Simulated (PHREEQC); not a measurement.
## Silver or lead bath: an equilibrium model

Make-up at 20 °C: 0.0028 mol Pb(NO3)2 and 0.004 mol NaCl per kg of water. Closed to the air; pH follows from the charge balance.

All values are PHREEQC results (ion-association model, wateq4f.dat), not measurements.

### Question
Give the saturation index SI = log(IAP/K) of Pb(OH)2 (Pb(OH)2), Cotunnite (PbCl2), Litharge (PbO), before anything precipitates. Which could form?

### Answer
Pb(OH)2 -0.66; Cotunnite -2.90; Litharge -5.26. All of them are undersaturated. (pH 5.23.)

A positive SI says that a solid can form, not how fast.
